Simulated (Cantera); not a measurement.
Standard-state values (1 bar) from the NASA 1993 polynomials, evaluated with Cantera. Values are per mole of reaction as written; species without (g) are pure solids or liquids, kept so even where they would boil at 1 bar.

CsOH ⇌ H(g) + Cs(g) + O(g)

```tsv
T (K)	ΔH° (kJ)	ΔS° (J/K)	ΔG° (kJ)	log10 K	condensed phases
373	959.9	351.1	828.9	-116.08	CsOH(s)
573	949.1	328.6	760.9	-69.36	CsOH(s)
773	940.7	315.1	697.2	-47.11	CsOH(l)
973	936.9	310.7	634.6	-34.07	CsOH(l)
1173	933.1	307.1	572.9	-25.51	CsOH(l)
1373	…	…	…	…	CsOH(l)
1573	…	…	…	…	CsOH(l)
```

Question: Complete the blanks.

Answer: 
- 1373, ΔH° (kJ): 929.2
- 1373, ΔS° (J/K): 304.0
- 1373, ΔG° (kJ): 511.8
- 1373, log10 K: -19.47
- 1573, ΔH° (kJ): 925.3
- 1573, ΔS° (J/K): 301.4
- 1573, ΔG° (kJ): 451.2
- 1573, log10 K: -14.98
